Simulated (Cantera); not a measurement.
An adiabatic, constant-volume homogeneous reactor starts with C₂H₄ : O₂ : N₂ = 1 : 2.73 : 10.3 (molar parts), equivalence ratio 1.1, at 1025 K and 31000 Pa. Integrator tolerance rtol = 1e-08.

Detailed kinetics in Cantera: GRI-Mech 3.0 (53 species, 325 reactions). GRI-Mech 3.0 was tuned for natural gas; its chemistry of ethylene as a main component is partial and can be far from experiment.

Q: What does this change do: 0.19 parts CO2 added?

A: 
| quantity | before | after |
|---|---|---|
| time of steepest temperature rise | 54.7 ms | 56.5 ms |
| temperature at 3.00 s | 2809 K | 2784 K |
| equilibrium temperature | 2809 K | 2784 K |
| x(C₂H₄) at 3.00 s | <1e-12 (gas-phase equilibrium <1e-12) | <1e-12 (gas-phase equilibrium <1e-12) |
| x(O₂) at 3.00 s | 0.0175 (gas-phase equilibrium 0.0175) | 0.0181 (gas-phase equilibrium 0.0181) |
| x(N₂O) at 3.00 s | 4.99e-7 (gas-phase equilibrium 4.99e-7) | 4.81e-7 (gas-phase equilibrium 4.81e-7) |
| x(H₂O₂) at 3.00 s | 1.61e-7 (gas-phase equilibrium 1.61e-7) | 1.57e-7 (gas-phase equilibrium 1.57e-7) |
| x(CH₂) at 3.00 s | <1e-12 (gas-phase equilibrium <1e-12) | <1e-12 (gas-phase equilibrium <1e-12) |
| x(HCN) at 3.00 s | 2.79e-9 (gas-phase equilibrium 2.79e-9) | 2.40e-9 (gas-phase equilibrium 2.40e-9) |
| x(CO₂) at 3.00 s | 0.0591 (gas-phase equilibrium 0.0591) | 0.0682 (gas-phase equilibrium 0.0682) |

Q: What does this change do: initial temperature 1025 to 1650 K?

A: 
```csv
quantity,before,after
time of steepest temperature rise,54.7 ms,56.7 µs
temperature at 3.00 s,2809 K,2927 K
equilibrium temperature,2809 K,2927 K
x(C₂H₄) at 3.00 s,<1e-12 (gas-phase equilibrium <1e-12),<1e-12 (gas-phase equilibrium <1e-12)
x(O₂) at 3.00 s,0.0175 (gas-phase equilibrium 0.0175),0.0231 (gas-phase equilibrium 0.0231)
x(N₂O) at 3.00 s,4.99e-7 (gas-phase equilibrium 4.99e-7),5.33e-7 (gas-phase equilibrium 5.33e-7)
x(H₂O₂) at 3.00 s,1.61e-7 (gas-phase equilibrium 1.61e-7),1.46e-7 (gas-phase equilibrium 1.46e-7)
x(CH₂) at 3.00 s,<1e-12 (gas-phase equilibrium <1e-12),<1e-12 (gas-phase equilibrium <1e-12)
x(HCN) at 3.00 s,2.79e-9 (gas-phase equilibrium 2.79e-9),4.10e-9 (gas-phase equilibrium 4.10e-9)
x(CO₂) at 3.00 s,0.0591 (gas-phase equilibrium 0.0591),0.0412 (gas-phase equilibrium 0.0412)
```
